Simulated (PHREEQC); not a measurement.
PHREEQC input (ion-association model, wateq4f.dat):

```
SOLUTION_MASTER_SPECIES
  An  An-  0  An  62.0  # stands for a non-complexing anion
SOLUTION_SPECIES
  An- = An-
    -log_k 0
    -gamma 3.0 0
PHASES
  Fix_H+
    H+ = H+
    -log_k 0
SOLUTION 1
  temp 25
  units mmol/kgw
  pH 7 charge
  As(5) 0.0013
  Na 10.0026
  Cl 0.22
  Ca 0.11
  An 10
END
SELECTED_OUTPUT 1
  -reset false
  -pH true
  -pe true
  -ionic_strength true
  -water true
  -totals As Ca Cl Na As(3) As(5)
  -molalities Hfo_wOH Hfo_wOH2+ Hfo_wO- Hfo_sOH Hfo_sOH2+ Hfo_sO- Hfo_sOHCa+2 Hfo_wOCa+ Hfo_wH2AsO4 Hfo_wHAsO4-
    Hfo_wOHAsO4-3
  -saturation_indices Portlandite Ca3(AsO4)2:4w Halite
USER_PUNCH 1
  -headings sigma psi
  10 PUNCH EDL("sigma", "Hfo"), EDL("psi", "Hfo")
PRINT
  -reset false
USE solution 1
SURFACE 1
  Hfo_wOH 4.7191e-05 600 0.021
  Hfo_sOH 1.17978e-06
EQUILIBRIUM_PHASES 1
  Fix_H+ -3 HAn 10
    -force_equality true
  O2(g) -0.68 10
END
# ... the last block is repeated for the other 16 points of pH, with NaOH or the acid as the point needs
```

Selected output (columns that matter, 17 of 17 rows; pH added in front):

```
pH	mu	As	Ca	Na	m_Hfo_wOH	m_Hfo_wOH2+	m_Hfo_wO-	m_Hfo_sOH	m_Hfo_sOH2+	si_Portlandite	si_Ca3(AsO4)2:4w	si_Halite	sigma	psi
3	0.011453	2.6464e-11	0.00011	0.010003	5.1619e-06	4.0714e-05	1.4992e-08	1.327e-07	1.0467e-06	-20.943	-40.535	-7.3349	0.312	0.20072
3.38	0.010808	1.7722e-11	0.00011	0.010003	9.302e-06	3.6535e-05	5.4256e-08	2.3914e-07	9.3925e-07	-20.178	-39.268	-7.3325	0.2773	0.19615
3.75	0.010543	1.4935e-11	0.00011	0.010003	1.4088e-05	3.1659e-05	1.4361e-07	3.6218e-07	8.1391e-07	-19.436	-37.895	-7.3315	0.23644	0.18861
4.12	0.010428	1.4441e-11	0.00011	0.010003	1.8879e-05	2.6706e-05	3.0573e-07	4.8534e-07	6.8657e-07	-18.696	-36.426	-7.3311	0.19352	0.17861
4.5	0.010377	1.507e-11	0.00011	0.010003	2.3226e-05	2.2106e-05	5.5906e-07	5.971e-07	5.6829e-07	-17.935	-34.863	-7.3309	0.15186	0.16632
4.88	0.010355	1.6612e-11	0.00011	0.010003	2.674e-05	1.8253e-05	8.9739e-07	6.8742e-07	4.6925e-07	-17.175	-33.258	-7.3308	0.11552	0.15238
5.25	0.010344	1.9516e-11	0.00011	0.010003	2.9343e-05	1.5255e-05	1.293e-06	7.5428e-07	3.9215e-07	-16.435	-31.645	-7.3307	0.086232	0.13748
5.62	0.010339	2.5193e-11	0.00011	0.010003	3.1226e-05	1.2939e-05	1.7263e-06	8.0246e-07	3.3252e-07	-15.695	-29.962	-7.3307	0.06281	0.12142
6	0.010337	3.7332e-11	0.00011	0.010003	3.2551e-05	1.1166e-05	2.1738e-06	8.3558e-07	2.8663e-07	-14.935	-28.145	-7.3307	0.044173	0.1038
6.38	0.010335	6.5438e-11	0.00010999	0.010003	3.3421e-05	9.8804e-06	2.5897e-06	8.5356e-07	2.5235e-07	-14.175	-26.237	-7.3307	0.030132	0.08514
6.75	0.010334	1.3748e-10	0.00010996	0.010003	3.3977e-05	8.9615e-06	2.9511e-06	8.4864e-07	2.2383e-07	-13.435	-24.305	-7.3307	0.019976	0.066184
7.12	0.010333	3.523e-10	0.00010985	0.010003	3.4382e-05	8.1997e-06	3.3026e-06	7.8013e-07	1.8606e-07	-12.695	-22.342	-7.3307	0.012455	0.046883
7.5	0.010332	1.0587e-09	0.00010951	0.010003	3.474e-05	7.3539e-06	3.7596e-06	5.5567e-07	1.1763e-07	-11.937	-20.37	-7.3307	0.0066825	0.027467
7.88	0.01033	3.459e-09	0.00010895	0.010003	3.4924e-05	6.4297e-06	4.3457e-06	2.4647e-07	4.5375e-08	-11.179	-18.451	-7.3307	0.0019989	0.0085739
8.25	0.01033	1.1309e-08	0.00010802	0.010006	3.454e-05	5.4425e-06	5.0217e-06	7.7691e-08	1.2242e-08	-10.443	-16.631	-7.3305	-0.0021737	-0.0093155
8.62	0.010331	2.6097e-08	0.00010551	0.010014	3.242e-05	3.7763e-06	6.3761e-06	2.8067e-08	3.2694e-09	-9.713	-15.167	-7.3302	-0.0056307	-0.023441
9	0.010332	3.0714e-08	0.00010058	0.010031	2.65e-05	1.7004e-06	9.4606e-06	1.7048e-08	1.0939e-09	-8.9738	-14.318	-7.3295	-0.0075299	-0.030603
```

Complexes and solids missing from the database can't appear. The database has no arsenate complexes of Ca. The oxide is taken as insoluble; below pH 4 it would dissolve.
